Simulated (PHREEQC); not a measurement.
# Metal-bearing waste water: speciation

Solution (6.3 °C): 0.042 mol FeSO4, 0.44 mol ZnCl2, 0.0008 mol H2SO4, 0.11 mol NaCl and 0.14 mol LiCl per kg of water. Closed to the air; pH follows from the charge balance.

Computed with PHREEQC (ion-association model, phreeqc.dat).

**Question.** Give the saturation index SI = log(IAP/K) of Melanterite (FeSO4:7H2O), Halite (NaCl), before anything precipitates. Which could form?

**Answer.** Melanterite -2.40; Halite -2.88. All of them are undersaturated. (pH 2.99.)

Caution: at this ionic strength the ion-association model is outside its range; a Pitzer model would be the better tool where its parameters exist. Away from 25 °C the constants follow the database's enthalpies or fits; those with neither stay at their 25 °C values.

A positive SI says that a solid can form, not how fast.
